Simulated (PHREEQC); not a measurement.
Part of a PHREEQC output (ion-association model, wateq4f.dat) (species under 1e-09 mol/kgw left out):

```
Initial solution 1.

-----------------------------Solution composition------------------------------

	Elements           Molality       Moles

	Cl                5.500e-05   5.500e-05
	F                 2.680e-02   2.680e-02
	K                 1.200e-02   1.200e-02
	Si                2.300e-03   2.300e-03

----------------------------Description of solution----------------------------

                                       pH  =   3.322      Charge balance
                                       pe  =   4.000
                        Activity of water  =   1.000
                 Ionic strength (mol/kgw)  =   1.483e-02
                       Mass of water (kg)  =   1.000e+00
                 Total alkalinity (eq/kg)  =  -1.485e-02
                       Temperature (°C)  =  25.00
                  Electrical balance (eq)  =   8.578e-14
 Percent error, 100*(Cat-|An|)/(Cat+|An|)  =   0.00
                               Iterations  =   8
                                  Total H  = 1.110181e+02
                                  Total O  = 5.550622e+01

----------------------------Distribution of species----------------------------

                                               Log       Log       Log    mole V
   Species          Molality    Activity  Molality  Activity     Gamma  cm³/mol

   H+              5.295e-04   4.767e-04    -3.276    -3.322    -0.046      0.00
   H2O             5.551e+01   9.995e-01     1.744    -0.000     0.000     18.07
Cl            5.500e-05
   Cl-             5.500e-05   4.854e-05    -4.260    -4.314    -0.054     (0)
F             2.680e-02
   F-              7.730e-03   6.819e-03    -2.112    -2.166    -0.054     (0)
   HF              4.858e-03   4.875e-03    -2.314    -2.312     0.001     (0)
   SiF6-2          2.300e-03   1.428e-03    -2.638    -2.845    -0.207     (0)
   HF2-            1.446e-04   1.275e-04    -3.840    -3.894    -0.054     (0)
   H2F2            6.172e-05   6.193e-05    -4.210    -4.208     0.001     (0)
K             1.200e-02
   K+              1.200e-02   1.059e-02    -1.921    -1.975    -0.054     (0)
Si            2.300e-03
   SiF6-2          2.300e-03   1.428e-03    -2.638    -2.845    -0.207     (0)
   H4SiO4          1.808e-07   1.814e-07    -6.743    -6.741     0.001     (0)

------------------------------Saturation indices-------------------------------

  Phase               SI** log IAP   log K(298 K,   1 atm)

  Chalcedony       -3.19     -6.74   -3.55  SiO2
  Cristobalite     -3.15     -6.74   -3.59  SiO2
  H2(g)           -14.64    -17.79   -3.15  H2
  H2O(g)           -1.51     -0.00    1.51  H2O
  O2(g)           -53.90    -56.79   -2.89  O2
  Quartz           -2.76     -6.74   -3.98  SiO2
  Silicagel        -3.72     -6.74   -3.02  SiO2
  SiO2(a)          -4.03     -6.74   -2.71  SiO2

**For a gas, SI = log10(fugacity). Fugacity = pressure * phi / 1 atm.
  For ideal gases, phi = 1.
```

### Question
What share of the F does its main species hold, and what mean charge does dissolved F carry?

### Answer
SiF6-2 holds 51 % of the F; over all its species the charge per F is -0.47.

No solid was allowed to form. Complexes and solids missing from the database can't appear. SiF6-2 is the database's only silicon fluoride. Rows of some solids may be left out of the saturation table. The pe isn't typed and stays at its default of 4, so the indices of metals, sulfur and redox gases mean little.
